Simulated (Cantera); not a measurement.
A Cantera script and what it prints.

```python
import numpy as np
import cantera as ct

gas_names = """
    C CCL CCL2 CCL3 CCL4 CH CHCL CHCL3 CH2 CH2CL2 CH3 CH3CL CH4 C2 C2CL2 C2CL4 C2CL6 C2H C2HCL
    C2H2,acetylene C2H2,vinylidene C2H3,vinyl C2H4 C2H5 C2H6 C3 C3H3,propargyl C3H4,allene C3H4,propyne
    C3H4,cyclo- C3H5,allyl C3H6,propylene C3H6,cyclo- C3H7,n-propyl C3H7,i-propyl C3H8 C4 C4H2
    C4H4,1,3-cyclo- C4H6,butadiene C4H6,2-butyne C4H6,cyclo- C4H8,1-butene C4H8,cis2-buten
    C4H8,tr2-butene C4H8,isobutene C4H8,cyclo- C4H9,n-butyl C4H9,i-butyl C4H9,s-butyl C4H9,t-butyl
    C4H10,isobutane C4H10,n-butane C5 C5H6,1,3cyclo- C5H8,cyclo- C5H10,1-pentene C5H10,cyclo-
    C5H11,pentyl C5H11,t-pentyl C5H12,n-pentane C5H12,i-pentane CH3C(CH3)2CH3 C6H2 C6H5,phenyl C6H6
    C6H10,cyclo- C6H12,1-hexene C6H12,cyclo- C6H13,n-hexyl C7H7,benzyl C7H8 C7H14,1-heptene
    C7H15,n-heptyl C7H16,n-heptane C8H8,styrene C8H10,ethylbenz C8H16,1-octene C8H17,n-octyl
    C8H18,isooctane C8H18,n-octane C9H19,n-nonyl C10H8,naphthale C10H21,n-decyl C12H9,o-bipheny
    C12H10,bipheny CL CL2 H HCL H2 Si SiC SiC2 SiC4H12 SiCL SiCL2 SiCL3 SiCL4 SiH SiHCL3 SiH2 SiH2CL2
    SiH3 SiH3CL SiH4 Si2 Si2C Si3
""".split()
cond_names = """
    C(gr) C6H6(L) C7H8(L) C8H18(L),n-octa Si(cr) Si(L) SiC(b)
""".split()


def load(file, names, dense=False):
    # The tables refer to 1 bar. Condensed volumes are neglected.
    table = {s.name: s for s in ct.Species.list_from_file(file)}
    out = []
    for n in names:
        d = dict(table[n].input_data)
        d["thermo"] = dict(d["thermo"], **{"reference-pressure": 1e5})
        if dense:
            d["equation-of-state"] = {"model": "constant-volume", "density": "1e6 g/cm^3"}
        out.append(ct.Species.from_dict(d))
    return out


gas = ct.Solution(thermo="ideal-gas", species=load("nasa_gas.yaml", gas_names))
cond = {s.name: ct.Solution(thermo="fixed-stoichiometry", species=[s], name=s.name)
        for s in load("nasa_condensed.yaml", cond_names, dense=True)}
atoms = {
    'SiHCl3': {'Si': 1, 'H': 1, 'CL': 3},
    'C3H8': {'C': 3, 'H': 8},
    'H2': {'H': 2},
}
top_T = {'C(gr)': 4500, 'SiC(b)': 3050}  # K; cautious upper limits of use, not melting points


def equilibrate(T, P, feed):
    n = {}
    for name, mol in feed.items():
        for a, k in atoms[name].items():
            n[a] = n.get(a, 0.0) + k * mol
    gas.TPX = T, P, n
    mass = sum(n.values()) * gas.mean_molecular_weight
    gas.equilibrate("TP")
    valid = [c for c in cond.values() if c.min_temp <= T <= top_T.get(c.name, c.max_temp)]
    mix = ct.Mixture([(gas, mass / gas.mean_molecular_weight)] + [(c, 0.0) for c in valid])
    mix.T, mix.P = T, P
    mix.equilibrate("TP", solver="vcs", rtol=1e-11, max_steps=5000)
    return mix


results = []
T = 1673  # K
P = 7500  # Pa
for m in [0.0095, 0.014, 0.02, 0.029, 0.043, 0.063, 0.091, 0.13, 0.19, 0.28, 0.41]:
    feed = {'SiHCl3': 1, 'C3H8': m, 'H2': 1600}  # mol
    mix = equilibrate(T, P, feed)
    results.append((T, P, feed, dict(zip(mix.species_names, mix.species_moles))))

top = {s: max(r[3][s] / sum(r[3][g] for g in gas_names) for r in results) for s in gas_names}
cols = sorted((s for s in top if top[s] > 0.0001), key=lambda s: -top[s])[:6]
seen = [c for c in cond_names if any(r[3].get(c, 0) > 1e-12 for r in results)]
print("log10 of partial pressures in bar; condensed amounts in mol")
print(f"{'n(C3H8)':>10s}" + "".join(f"{s[:9]:>10s}" for s in cols + seen))
for T, P, feed, n in results:
    ng = sum(n[g] for g in gas_names)
    print(f"{feed['C3H8']:10.4g}" + "".join(f"{np.log10(max(n[s] / ng * P / 1e5, 1e-99)):10.3f}" for s in cols)
          + "".join(f"{n.get(c, 0):10.4g}" for c in seen))
```

It prints:

```
log10 of partial pressures in bar; condensed amounts in mol
   n(C3H8)        H2       HCL         H    Si(cr)    SiC(b)
    0.0095    -1.126    -3.859    -4.507    0.9218   0.02646
     0.014    -1.126    -3.859    -4.507    0.9083   0.03996
      0.02    -1.126    -3.859    -4.507    0.8903   0.05796
     0.029    -1.126    -3.859    -4.507    0.8633   0.08496
     0.043    -1.126    -3.859    -4.507    0.8213     0.127
     0.063    -1.126    -3.859    -4.507    0.7613     0.187
     0.091    -1.126    -3.859    -4.507    0.6773     0.271
      0.13    -1.126    -3.859    -4.507    0.5603     0.388
      0.19    -1.126    -3.859    -4.507    0.3803     0.568
      0.28    -1.126    -3.859    -4.507    0.1103     0.838
      0.41    -1.126    -3.853    -4.507         0    0.9991
```

Cantera equilibrium calculation (NASA polynomials, part measured and part estimated; ideal gas, pure solids and liquids). Mutual solubility and eutectic melting of coexisting phases are not modelled. Gases not in the tables: Si2H6 and higher silanes.
